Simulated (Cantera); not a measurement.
A closed system holds: 1 mol Ti, 0.4 mol CO, 19 mol N₂, held at 0.140 bar.

Equilibrium computed with Cantera from the NASA thermochemical tables; the gas is ideal and each condensed phase is pure. Candidate condensed phases: C, Ti, TiC, TiN, TiO, TiO₂, Ti₂O₃, Ti₃O₅, Ti₄O₇; 27 gas species. Mutual solubility and eutectic melting of coexisting phases are not modelled. TiN: taken at fixed stoichiometry. Equilibrium is a limit: real reactors are often held back by kinetics, nucleation or transport.

x: gas mole fraction; n: condensed amount in mol.

```json
[
 {"T (K)": "925", "x N₂": "0.999", "x CO": "0.000526", "x CO₂": "(withheld)", "x CN": "<1e-12", "x C₂N₂": "<1e-12", "n C(graphite)": "0.390", "n TiN(s)": "0.805", "n TiO₂(rutile)": "0.195"},
 {"T (K)": "1025", "x N₂": "0.994", "x CO": "0.00588", "x CO₂": "(withheld)", "x CN": "<1e-12", "x C₂N₂": "<1e-12", "n C(graphite)": "0.290", "n TiN(s)": "0.855", "n TiO₂(rutile)": "0.145"},
 {"T (K)": "1125", "x N₂": "0.979", "x CO": "0.0212", "x CO₂": "(withheld)", "x CN": "<1e-12", "x C₂N₂": "<1e-12", "n C(graphite)": "6.92e-5", "n TiN(s)": "1.00", "n TiO₂(rutile)": "0"},
 {"T (K)": "1225", "x N₂": "0.979", "x CO": "0.0212", "x CO₂": "(withheld)", "x CN": "<1e-12", "x C₂N₂": "1.22e-11", "n C(graphite)": "0", "n TiN(s)": "1.00", "n TiO₂(rutile)": "0"},
 {"T (K)": "1325", "x N₂": "0.979", "x CO": "0.0212", "x CO₂": "(withheld)", "x CN": "2.34e-12", "x C₂N₂": "1.24e-10", "n C(graphite)": "0", "n TiN(s)": "1.00", "n TiO₂(rutile)": "0"},
 {"T (K)": "1425", "x N₂": "0.979", "x CO": "0.0212", "x CO₂": "(withheld)", "x CN": "3.80e-11", "x C₂N₂": "9.06e-10", "n C(graphite)": "0", "n TiN(s)": "1.00", "n TiO₂(rutile)": "0"},
 {"T (K)": "1525", "x N₂": "0.979", "x CO": "0.0212", "x CO₂": "(withheld)", "x CN": "4.28e-10", "x C₂N₂": "5.11e-9", "n C(graphite)": "0", "n TiN(s)": "1.00", "n TiO₂(rutile)": "0"},
 {"T (K)": "1625", "x N₂": "0.979", "x CO": "0.0212", "x CO₂": "2.28e-8", "x CN": "2.35e-9", "x C₂N₂": "1.02e-8", "n C(graphite)": "0", "n TiN(s)": "1.00", "n TiO₂(rutile)": "0"},
 {"T (K)": "1725", "x N₂": "0.979", "x CO": "0.0212", "x CO₂": "2.42e-8", "x CN": "7.15e-9", "x C₂N₂": "8.54e-9", "n C(graphite)": "0", "n TiN(s)": "1.00", "n TiO₂(rutile)": "0"},
 {"T (K)": "1825", "x N₂": "0.979", "x CO": "0.0212", "x CO₂": "(withheld)", "x CN": "1.72e-8", "x C₂N₂": "5.84e-9", "n C(graphite)": "0", "n TiN(s)": "1.00", "n TiO₂(rutile)": "0"}
]
```

Problem. What belongs in the gaps?

Solution. 
- 925, x CO₂: 1.17e-7
- 1025, x CO₂: 1.67e-6
- 1125, x CO₂: 3.66e-6
- 1225, x CO₂: 8.40e-7
- 1325, x CO₂: 2.42e-7
- 1425, x CO₂: 8.37e-8
- 1525, x CO₂: 3.35e-8
- 1825, x CO₂: 2.87e-8
